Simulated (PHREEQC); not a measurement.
Part of a PHREEQC output (ion-association model, wateq4f.dat) (species under 1e-09 mol/kgw left out):

```
Initial solution 1.

-----------------------------Solution composition------------------------------

	Elements           Molality       Moles

	C(4)              1.070e-05   1.070e-05  Equilibrium with CO2(g)
	F                 6.500e-02   6.500e-02
	N(-3)             1.700e-02   1.700e-02
	S(6)              4.500e-04   4.500e-04
	Si                8.500e-03   8.500e-03

----------------------------Description of solution----------------------------

                                       pH  =   2.502      Charge balance
                                       pe  =   4.000
                        Activity of water  =   0.999
                 Ionic strength (mol/kgw)  =   2.940e-02
                       Mass of water (kg)  =   1.000e+00
                 Total alkalinity (eq/kg)  =  -4.890e-02
                       Total CO2 (mol/kg)  =   1.070e-05
                       Temperature (°C)  =  25.00
                  Electrical balance (eq)  =  -1.249e-12
 Percent error, 100*(Cat-|An|)/(Cat+|An|)  =  -0.00
                               Iterations  =   8
                                  Total H  = 1.110953e+02
                                  Total O  = 5.550804e+01

----------------------------Distribution of species----------------------------

                                               Log       Log       Log    mole V
   Species          Molality    Activity  Molality  Activity     Gamma  cm³/mol

   H+              3.600e-03   3.150e-03    -2.444    -2.502    -0.058      0.00
   H2O             5.551e+01   9.993e-01     1.744    -0.000     0.000     18.07
C(4)          1.070e-05
   CO2             1.069e-05   1.077e-05    -4.971    -4.968     0.003     (0)
   HCO3-           1.773e-09   1.519e-09    -8.751    -8.818    -0.067     (0)
F             6.500e-02
   HF              1.054e-02   1.061e-02    -1.977    -1.974     0.003     (0)
   SiF6-2          8.500e-03   4.534e-03    -2.071    -2.344    -0.273     (0)
   F-              2.658e-03   2.247e-03    -2.575    -2.648    -0.073     (0)
   H2F2            2.916e-04   2.936e-04    -3.535    -3.532     0.003     (0)
   HF2-            1.083e-04   9.151e-05    -3.965    -4.039    -0.073     (0)
N(-3)         1.700e-02
   NH4+            1.696e-02   1.443e-02    -1.771    -1.841    -0.070     (0)
   NH4SO4-         3.984e-05   3.405e-05    -4.400    -4.468    -0.068     (0)
   NH3             2.611e-09   2.611e-09    -8.583    -8.583     0.000     (0)
S(6)          4.500e-04
   SO4-2           3.443e-04   1.831e-04    -3.463    -3.737    -0.274     (0)
   HSO4-           6.587e-05   5.609e-05    -4.181    -4.251    -0.070     (0)
   NH4SO4-         3.984e-05   3.405e-05    -4.400    -4.468    -0.068     (0)
Si            8.500e-03
   SiF6-2          8.500e-03   4.534e-03    -2.071    -2.344    -0.273     (0)
   H4SiO4          2.342e-07   2.357e-07    -6.630    -6.628     0.003     (0)

------------------------------Saturation indices-------------------------------

  Phase               SI** log IAP   log K(298 K,   1 atm)

  Chalcedony       -3.08     -6.63   -3.55  SiO2
  CO2(g)           -3.50     -4.97   -1.47  CO2
  Cristobalite     -3.04     -6.63   -3.59  SiO2
  H2(g)           -13.00    -16.15   -3.15  H2
  H2O(g)           -1.51     -0.00    1.51  H2O
  NH3(g)          -10.35     -8.58    1.77  NH3
  O2(g)           -57.18    -60.07   -2.89  O2
  Quartz           -2.65     -6.63   -3.98  SiO2
  Silicagel        -3.61     -6.63   -3.02  SiO2
  SiO2(a)          -3.92     -6.63   -2.71  SiO2

**For a gas, SI = log10(fugacity). Fugacity = pressure * phi / 1 atm.
  For ideal gases, phi = 1.
```

Task: What share of the F does its main species hold, and what mean charge does dissolved F carry?

Result: SiF6-2 holds 78 % of the F; over all its species the charge per F is -0.30.

Precipitation was switched off in this run. Complexes and solids missing from the database can't appear. SiF6-2 is the database's only silicon fluoride. Rows of some solids may be left out of the saturation table. The pe isn't typed and stays at its default of 4, so the indices of metals, sulfur and redox gases mean little.
